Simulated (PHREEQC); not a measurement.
Solution A (0.055 mol HF, 0.0003 mol NaF and 1.6e-06 mol H4SiO4 per kg of water) is mixed with solution B (0.45 mol/kgw CsI) at 20 °C; shares are by mass of water, 1 kg in all. Oxygen is held at 0.21 atm. CO2 from the air is kept out. Only these solids could form: SiO2(a).

Equilibrium calculation in PHREEQC: ion-association model, wateq4f.dat.

```json
[
 {"share of solution B": "0", "pH": "2.25", "HF (mol/kgw)": "0.0388", "H2F2 (mol/kgw)": "0.00469", "F- (mol/kgw)": "0.00552"},
 {"share of solution B": "0.1", "pH": "2.27", "HF (mol/kgw)": "0.0348", "H2F2 (mol/kgw)": "0.00381", "F- (mol/kgw)": "0.00585"},
 {"share of solution B": "0.2", "pH": "2.29", "HF (mol/kgw)": "0.0310", "H2F2 (mol/kgw)": "0.00305", "F- (mol/kgw)": "0.00582"},
 {"share of solution B": "0.3", "pH": "2.31", "HF (mol/kgw)": "0.0271", "H2F2 (mol/kgw)": "0.00237", "F- (mol/kgw)": "0.00566"},
 {"share of solution B": "0.4", "pH": "2.34", "HF (mol/kgw)": "0.0233", "H2F2 (mol/kgw)": "0.00176", "F- (mol/kgw)": "0.00541"},
 {"share of solution B": "0.5", "pH": "2.38", "HF (mol/kgw)": "0.0194", "H2F2 (mol/kgw)": "0.00123", "F- (mol/kgw)": "0.00507"},
 {"share of solution B": "0.6", "pH": "2.42", "HF (mol/kgw)": "0.0154", "H2F2 (mol/kgw)": "0.000783", "F- (mol/kgw)": "0.00463"},
 {"share of solution B": "0.7", "pH": "2.49", "HF (mol/kgw)": "0.0113", "H2F2 (mol/kgw)": "0.000428", "F- (mol/kgw)": "0.00407"},
 {"share of solution B": "0.8", "pH": "2.58", "HF (mol/kgw)": "0.00720", "H2F2 (mol/kgw)": "0.000175", "F- (mol/kgw)": "0.00332"},
 {"share of solution B": "0.9", "pH": "2.76", "HF (mol/kgw)": "0.00316", "H2F2 (mol/kgw)": "3.42e-5", "F- (mol/kgw)": "0.00224"},
 {"share of solution B": "1", "pH": "7.05", "HF (mol/kgw)": "0", "H2F2 (mol/kgw)": "0", "F- (mol/kgw)": "0"}
]
```

Species that the database lacks are ignored. wateq4f.dat counts part of the HF as a dimer, H2F2, which phreeqc.dat doesn't know; its constant is uncertain. SiF6-2 is the database's only silicon fluoride.
